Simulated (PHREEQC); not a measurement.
NaOH is added in steps, without added water, to 1 kg of water holding 0.24 mol/kgw HBr, 0.0016 mol/kgw NiCl2 and 0.0066 mol/kgw MgCl2, at 30 °C. Oxygen alone is held at its pressure in air (log pO2 = -0.68). CO2 from the air is kept out. No solid was allowed to form.

Base run: PHREEQC, ion-association model, wateq4f.dat. Each further column changes one thing. The table gives Ni+2 (mol/kgw).

```
NaOH added (mol)     base  metal-ligand complexes left out  Debye-Hückel limiting law  Davies equation for every ion  all activity coefficients set to 1
----------------  -------  -------------------------------  -------------------------  -----------------------------  ----------------------------------
0                 0.00130                          0.00160                    0.00150                        0.00130                            0.000889
0.02167           0.00130                          0.00160                    0.00149                        0.00130                            0.000889
0.05417           0.00130                          0.00160                    0.00149                        0.00130                            0.000888
0.07583           0.00130                          0.00160                    0.00149                        0.00130                            0.000888
0.1083            0.00130                          0.00160                    0.00149                        0.00130                            0.000888
0.13              0.00130                          0.00160                    0.00149                        0.00129                            0.000888
0.1517            0.00130                          0.00160                    0.00149                        0.00129                            0.000887
0.1842            0.00129                          0.00159                    0.00149                        0.00129                            0.000887
0.2058            0.00129                          0.00159                    0.00149                        0.00129                            0.000887
0.2383            0.00129                          0.00159                    0.00149                        0.00129                            0.000887
0.26              2.21e-8                          2.21e-8                    7.66e-8                        1.78e-8                             4.11e-9
```

In at least one series the solution becomes supersaturated in solids that the run did not let form, among them Brucite, Ni(OH)2.
